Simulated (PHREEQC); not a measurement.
Part of a PHREEQC output (ion-association model, phreeqc.dat) (species under 1e-09 mol/kgw left out):

```
Initial solution 1.

-----------------------------Solution composition------------------------------

	Elements           Molality       Moles

	K                 2.800e-01   2.800e-01
	P                 3.100e-01   3.100e-01
	Si                6.100e-04   6.100e-04

----------------------------Description of solution----------------------------

                                       pH  =   3.083      Charge balance
                                       pe  =   4.000
    Specific Conductance (µS/cm,  46°C)  = 34340
                        Density (g/cm³)  =   1.01672
                               Volume (L)  =   1.02399
                        Activity of water  =   0.990
                 Ionic strength (mol/kgw)  =   2.811e-01
                       Mass of water (kg)  =   1.000e+00
                 Total alkalinity (eq/kg)  =  -3.000e-02
                       Temperature (°C)  =  46.00
                  Electrical balance (eq)  =   3.934e-15
 Percent error, 100*(Cat-|An|)/(Cat+|An|)  =   0.00
                               Iterations  =  11
                                  Total H  = 1.116649e+02
                                  Total O  = 5.674866e+01

----------------------------Distribution of species----------------------------

                                               Log       Log       Log    mole V
   Species          Molality    Activity  Molality  Activity     Gamma  cm³/mol

   H+              1.061e-03   8.256e-04    -2.974    -3.083    -0.109      0.00
   H2O             5.551e+01   9.899e-01     1.744    -0.004     0.000     18.20
K             2.800e-01
   K+              2.800e-01   1.894e-01    -0.553    -0.723    -0.170      9.95
   KHPO4-          8.709e-06   6.249e-06    -5.060    -5.204    -0.144     37.84
P             3.100e-01
   H2PO4-          2.809e-01   2.016e-01    -0.551    -0.696    -0.144     33.63
   H3PO4           2.902e-02   3.096e-02    -1.537    -1.509     0.028     48.28
   HPO4-2          6.708e-05   1.692e-05    -4.173    -4.772    -0.598      7.99
   KHPO4-          8.709e-06   6.249e-06    -5.060    -5.204    -0.144     37.84
Si            6.100e-04
   H4SiO4          6.100e-04   6.508e-04    -3.215    -3.187     0.028     50.70

------------------------------Saturation indices-------------------------------

  Phase               SI** log IAP   log K(319 K,   1 atm)

  Chalcedony        0.15     -3.18   -3.32  SiO2
  H2(g)           -14.27    -17.40   -3.13  H2
  H2O(g)           -1.01     -0.00    1.00  H2O
  O2(g)           -48.24    -51.25   -3.01  O2
  Quartz            0.51     -3.18   -3.69  SiO2
  SiO2(a)          -0.63     -3.18   -2.55  SiO2

**For a gas, SI = log10(fugacity). Fugacity = pressure * phi / 1 atm.
  For ideal gases, phi = 1.
```

Problem. What share of the P does its main species hold, and what mean charge does dissolved P carry?

Solution. H2PO4- holds 91 % of the P; over all its species the charge per P is -0.91.

No solid was allowed to form. Saturation is exceeded, for instance for Quartz (slow to form), Chalcedony (slow to form); the values hold only as long as no solid forms. At this temperature some constants are extrapolated from 25 °C, and those without enthalpy data are left unchanged. Rows of some solids may be left out of the saturation table. The pe isn't typed and stays at its default of 4, so the indices of metals, sulfur and redox gases mean little. Solids whose constants lack an enthalpy keep their 25 °C log K in the table.
